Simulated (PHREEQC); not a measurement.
## Spent oxide etchant: speciation

Dissolve 0.013 mol/kgw HF, 0.00124 mol/kgw H2SiF6, 8.6e-05 mol/kgw HBF4 and 0.022 mol/kgw H2SO4 at 20 °C. Closed to the air; pH follows from the charge balance.

Model: ion-association model, phreeqc.dat, run in PHREEQC.

Q: Give the saturation index SI = log(IAP/K) of SiO2(a) (SiO2), Chalcedony (SiO2), Quartz (SiO2), before anything precipitates. Which could form?

A: SiO2(a) -3.73; Chalcedony -2.87; Quartz -2.43. All of them are undersaturated. (pH 1.54.)

SiF6-2 is the database's only silicon fluoride. Real BF4- forms and hydrolyses slowly; the run takes it at equilibrium.
